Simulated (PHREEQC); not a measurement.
Part of a PHREEQC output (ion-association model, wateq4f.dat) (species under 1e-09 mol/kgw left out):

```
Initial solution 1.

-----------------------------Solution composition------------------------------

	Elements           Molality       Moles

	Cl                2.800e-02   2.800e-02
	K                 6.200e-01   6.200e-01
	Na                3.800e-04   3.800e-04
	Si                1.900e-04   1.900e-04
	Tma               2.800e-02   2.800e-02

----------------------------Description of solution----------------------------

                                       pH  =  13.588      Charge balance
                                       pe  =   4.000
                        Activity of water  =   0.978
                 Ionic strength (mol/kgw)  =   6.485e-01
                       Mass of water (kg)  =   1.000e+00
                 Total alkalinity (eq/kg)  =   6.204e-01
                       Temperature (°C)  =  25.00
                  Electrical balance (eq)  =  -9.734e-13
 Percent error, 100*(Cat-|An|)/(Cat+|An|)  =  -0.00
                               Iterations  =  12
                                  Total H  = 1.116329e+02
                                  Total O  = 5.612700e+01

----------------------------Distribution of species----------------------------

                                               Log       Log       Log    mole V
   Species          Molality    Activity  Molality  Activity     Gamma  cm³/mol

   OH-             6.200e-01   3.794e-01    -0.208    -0.421    -0.213     (0)
   H2O             5.551e+01   9.780e-01     1.744    -0.010     0.000     18.07
Cl            2.800e-02
   Cl-             2.800e-02   1.752e-02    -1.553    -1.756    -0.204     (0)
K             6.200e-01
   K+              6.200e-01   3.880e-01    -0.208    -0.411    -0.204     (0)
Na            3.800e-04
   Na+             3.800e-04   2.684e-04    -3.420    -3.571    -0.151     (0)
Si            1.900e-04
   H2SiO4-2        1.687e-04   3.552e-05    -3.773    -4.449    -0.677     (0)
   H3SiO4-         2.133e-05   1.347e-05    -4.671    -4.870    -0.200     (0)
   H4SiO4          2.031e-09   2.358e-09    -8.692    -8.627     0.065     (0)
Tma           2.800e-02
   Tma+            2.800e-02   1.768e-02    -1.553    -1.752    -0.200     (0)

------------------------------Saturation indices-------------------------------

  Phase               SI** log IAP   log K(298 K,   1 atm)

  Chalcedony       -5.06     -8.61   -3.55  SiO2
  Cristobalite     -5.02     -8.61   -3.59  SiO2
  H2(g)           -35.18    -38.33   -3.15  H2
  H2O(g)           -1.52     -0.01    1.51  H2O
  Halite           -6.91     -5.33    1.58  NaCl
  O2(g)           -12.85    -15.75   -2.89  O2
  Quartz           -4.63     -8.61   -3.98  SiO2
  Silicagel        -5.59     -8.61   -3.02  SiO2
  SiO2(a)          -5.90     -8.61   -2.71  SiO2

**For a gas, SI = log10(fugacity). Fugacity = pressure * phi / 1 atm.
  For ideal gases, phi = 1.
```

Q: What share of the Si does its main species hold, and what mean charge does dissolved Si carry?

A: H2SiO4-2 holds 89 % of the Si; over all its species the charge per Si is -1.89.

Precipitation was switched off in this run. Species that the database lacks are ignored. (CH3)4N+ isn't in the database: it is added as a free cation with an ion size of 4 Å. Rows of some solids may be left out of the saturation table. The pe isn't typed and stays at its default of 4, so the indices of metals, sulfur and redox gases mean little.
